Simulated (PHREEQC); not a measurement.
1.2 mol of Quartz (SiO2) reacts with 1 kg of water holding 0.0013 mol/kgw NaCl at 25 °C by the database's rate law, with 22 m² per mol, salt factor 3. Oxygen is held at 0.21 atm. CO2 is held at log p = -2.5 (atm). Precipitation was switched off in this run.

The numbers come from PHREEQC with the ion-association model, phreeqc.dat.

```
time (s)    pH  dissolved Si (mol/kgw)  SI of Quartz
--------  ----  ----------------------  ------------
30000     5.16                 4.83e-8         -3.34
47500     5.16                 7.64e-8         -3.14
75400     5.16                 1.21e-7         -2.94
119000    5.16                 1.91e-7         -2.74
189000    5.16                 3.04e-7         -2.54
300000    5.16                 4.81e-7         -2.34
475000    5.16                 7.61e-7         -2.14
754000    5.16                 1.21e-6         -1.94
1190000   5.16                 1.90e-6         -1.74
1890000   5.16                       …         -1.54
3000000   5.16                       …         -1.35
4750000   5.16                 7.37e-6         -1.15
7540000   5.16                 1.15e-5         -0.96
1.19e7    5.16                       …         -0.78
1.89e7    5.16                       …         -0.60
3.00e7    5.16                 3.87e-5         -0.43
```

**Question.** Fill in the missing entries.

**Answer.** 
- 1890000, dissolved Si (mol/kgw): 3.00e-6
- 3000000, dissolved Si (mol/kgw): 4.71e-6
- 1.19e7, dissolved Si (mol/kgw): 1.75e-5
- 1.89e7, dissolved Si (mol/kgw): 2.64e-5
